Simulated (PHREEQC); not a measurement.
0.032 mol of Quartz (SiO2) reacts with 1 kg of water at 25 °C by the database's rate law, with 2 m² per mol, salt factor 1. O2 is buffered at 0.21 atm. The system is closed to CO2. Precipitation was switched off in this run.

Base run: PHREEQC, ion-association model, phreeqc.dat. Each further column changes one thing. The table gives dissolved Si (mol/kgw).

```
time (s)     base  surface area ten times larger  temperature from 25 to 40 °C
--------  -------  -----------------------------  ----------------------------
1250000   1.63e-9                        1.63e-8                       9.25e-9
3750000   4.88e-9                        4.88e-8                       2.77e-8
6250000   8.13e-9                        8.12e-8                       4.62e-8
8750000   1.14e-8                        1.14e-7                       6.47e-8
1.12e7    1.46e-8                        1.46e-7                       8.32e-8
1.25e7    1.63e-8                        1.62e-7                       9.25e-8
1.50e7    1.95e-8                        1.95e-7                       1.11e-7
1.75e7    2.28e-8                        2.27e-7                       1.29e-7
2.00e7    2.60e-8                        2.60e-7                       1.48e-7
```

 Away from 25 °C the constants follow the database's enthalpies or fits; those with neither stay at their 25 °C values.
